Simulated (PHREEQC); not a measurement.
PHREEQC input (ion-association model, wateq4f.dat):

```
SOLUTION 1
  temp 24
  units mol/kgw
  pH 7 charge
  Cl 0.561
  Cu(2) 0.28
  S(6) 0.00022
  Na 0.00044
END
```

Output (species under 1e-08 mol/kgw left out):

```
Initial solution 1.

-----------------------------Solution composition------------------------------

	Elements           Molality       Moles

	Cl                5.610e-01   5.610e-01
	Cu(2)             2.800e-01   2.800e-01
	Na                4.400e-04   4.400e-04
	S(6)              2.200e-04   2.200e-04

----------------------------Description of solution----------------------------

                                       pH  =   3.123      Charge balance
                                       pe  =   4.000
                        Activity of water  =   0.987
                 Ionic strength (mol/kgw)  =   7.045e-01
                       Mass of water (kg)  =   1.000e+00
                 Total alkalinity (eq/kg)  =  -1.000e-03
                       Temperature (°C)  =  24.00
                  Electrical balance (eq)  =   1.088e-10
 Percent error, 100*(Cat-|An|)/(Cat+|An|)  =   0.00
                               Iterations  =   8
                                  Total H  = 1.110134e+02
                                  Total O  = 5.550710e+01

----------------------------Distribution of species----------------------------

                                               Log       Log       Log    mole V
   Species          Molality    Activity  Molality  Activity     Gamma  cm³/mol

   H+              1.000e-03   7.539e-04    -3.000    -3.123    -0.123      0.00
   H2O             5.551e+01   9.869e-01     1.744    -0.006     0.000     18.06
Cl            5.610e-01
   Cl-             4.901e-01   3.043e-01    -0.310    -0.517    -0.207     (0)
   CuCl+           6.050e-02   3.788e-02    -1.218    -1.422    -0.203     (0)
   CuCl2           5.207e-03   6.124e-03    -2.283    -2.213     0.070     (0)
   CuCl3-          1.037e-05   6.495e-06    -4.984    -5.187    -0.203     (0)
   CuCl4-2         5.066e-08   9.678e-09    -7.295    -8.014    -0.719     (0)
Cu(2)         2.800e-01
   Cu+2            2.142e-01   4.859e-02    -0.669    -1.313    -0.644     (0)
   CuCl+           6.050e-02   3.788e-02    -1.218    -1.422    -0.203     (0)
   CuCl2           5.207e-03   6.124e-03    -2.283    -2.213     0.070     (0)
   CuSO4           1.309e-04   1.540e-04    -3.883    -3.813     0.070     (0)
   CuCl3-          1.037e-05   6.495e-06    -4.984    -5.187    -0.203     (0)
   CuOH+           1.016e-06   6.360e-07    -5.993    -6.197    -0.203     (0)
   Cu2(OH)2+2      5.054e-07   1.602e-07    -6.296    -6.795    -0.499     (0)
   CuCl4-2         5.066e-08   9.678e-09    -7.295    -8.014    -0.719     (0)
Na            4.400e-04
   Na+             4.400e-04   3.112e-04    -3.357    -3.507    -0.150     (0)
   NaSO4-          3.597e-08   2.422e-08    -7.444    -7.616    -0.172     (0)
S(6)          2.200e-04
   CuSO4           1.309e-04   1.540e-04    -3.883    -3.813     0.070     (0)
   SO4-2           8.730e-05   1.563e-05    -4.059    -4.806    -0.747     (0)
   HSO4-           1.739e-06   1.121e-06    -5.760    -5.950    -0.191     (0)
   NaSO4-          3.597e-08   2.422e-08    -7.444    -7.616    -0.172     (0)

------------------------------Saturation indices-------------------------------

  Phase               SI** log IAP   log K(297 K,   1 atm)

  Antlerite        -4.57      3.72    8.29  Cu3(OH)4SO4
  Atacamite        -1.18      6.21    7.39  Cu2(OH)3Cl
  Brochantite      -6.70      8.64   15.34  Cu4(OH)6SO4
  Chalcanthite     -3.50     -6.15   -2.64  CuSO4:5H2O
  Cu(OH)2          -3.76      4.92    8.68  Cu(OH)2
  CuOCuSO4        -12.81     -1.19   11.62  CuO:CuSO4
  CuSO4            -9.17     -6.12    3.05  CuSO4
  H2(g)           -14.25    -17.39   -3.15  H2
  H2O(g)           -1.54     -0.01    1.54  H2O
  Halite           -5.60     -4.02    1.58  NaCl
  Langite          -8.25      8.64   16.89  Cu4(OH)6SO4:H2O
  Melanothallite   -6.11     -2.35    3.76  CuCl2
  Mirabilite      -10.72    -11.88   -1.16  Na2SO4:10H2O
  O2(g)           -55.05    -57.93   -2.89  O2
  Tenorite         -2.73      4.93    7.66  CuO
  Thenardite      -11.64    -11.82   -0.18  Na2SO4

**For a gas, SI = log10(fugacity). Fugacity = pressure * phi / 1 atm.
  For ideal gases, phi = 1.
```

Precipitation was switched off in this run. The ionic strength is past about 0.7 mol/kgw, beyond the range of this activity model, so the values are rough. Rows of some solids may be left out of the saturation table. The pe isn't typed and stays at its default of 4, so the indices of metals, sulfur and redox gases mean little.
